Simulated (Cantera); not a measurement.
An adiabatic, constant-pressure homogeneous reactor starts with C2H4 : O2 : N2 = 1 : 5.08 : 15.3 (molar parts), at 1423 K and 300 Torr. Integrator tolerance rtol = 1e-08.

Computed with Cantera and GRI-Mech 3.0 (53 species, 325 reactions). GRI-Mech 3.0 was tuned for natural gas; its chemistry of ethylene as a main component is partial and can be far from experiment.

Task: What does this change do: C2H4 1 to 1.6 parts?

Result: 
```json
[
 {"quantity": "time of steepest temperature rise", "before": "0.116 ms", "after": "0.102 ms"},
 {"quantity": "temperature at 2.00 s", "before": "2591 K", "after": "2767 K"},
 {"quantity": "equilibrium temperature", "before": "2591 K", "after": "2767 K"},
 {"quantity": "x(C2H4) at 2.00 s", "before": "<1e-12 (gas-phase equilibrium <1e-12)", "after": "<1e-12 (gas-phase equilibrium <1e-12)"},
 {"quantity": "x(O2) at 2.00 s", "before": "0.0905 (gas-phase equilibrium 0.0905)", "after": "0.0380 (gas-phase equilibrium 0.0380)"},
 {"quantity": "x(CH2O) at 2.00 s", "before": "1.29e-11 (gas-phase equilibrium 1.29e-11)", "after": "1.77e-10 (gas-phase equilibrium 1.77e-10)"},
 {"quantity": "x(N2O) at 2.00 s", "before": "5.44e-7 (gas-phase equilibrium 5.44e-7)", "after": "4.33e-7 (gas-phase equilibrium 4.33e-7)"},
 {"quantity": "x(H2O) at 2.00 s", "before": "0.0772 (gas-phase equilibrium 0.0772)", "after": "0.100 (gas-phase equilibrium 0.100)"},
 {"quantity": "x(C2H6) at 2.00 s", "before": "<1e-12 (gas-phase equilibrium <1e-12)", "after": "<1e-12 (gas-phase equilibrium <1e-12)"},
 {"quantity": "x(H) at 2.00 s", "before": "0.00360 (gas-phase equilibrium 0.00360)", "after": "0.0145 (gas-phase equilibrium 0.0145)"}
]
```

Task: What does this change do: initial temperature 1423 to 1348 K?

Result: 
| quantity | before | after |
|---|---|---|
| time of steepest temperature rise | 0.116 ms | 0.167 ms |
| temperature at 2.00 s | 2591 K | 2561 K |
| equilibrium temperature | 2591 K | 2561 K |
| x(C2H4) at 2.00 s | <1e-12 (gas-phase equilibrium <1e-12) | <1e-12 (gas-phase equilibrium <1e-12) |
| x(O2) at 2.00 s | 0.0905 (gas-phase equilibrium 0.0905) | 0.0907 (gas-phase equilibrium 0.0907) |
| x(CH2O) at 2.00 s | 1.29e-11 (gas-phase equilibrium 1.29e-11) | 1.02e-11 (gas-phase equilibrium 1.02e-11) |
| x(N2O) at 2.00 s | 5.44e-7 (gas-phase equilibrium 5.44e-7) | 5.20e-7 (gas-phase equilibrium 5.20e-7) |
| x(H2O) at 2.00 s | 0.0772 (gas-phase equilibrium 0.0772) | 0.0788 (gas-phase equilibrium 0.0788) |
| x(C2H6) at 2.00 s | <1e-12 (gas-phase equilibrium <1e-12) | <1e-12 (gas-phase equilibrium <1e-12) |
| x(H) at 2.00 s | 0.00360 (gas-phase equilibrium 0.00360) | 0.00300 (gas-phase equilibrium 0.00300) |
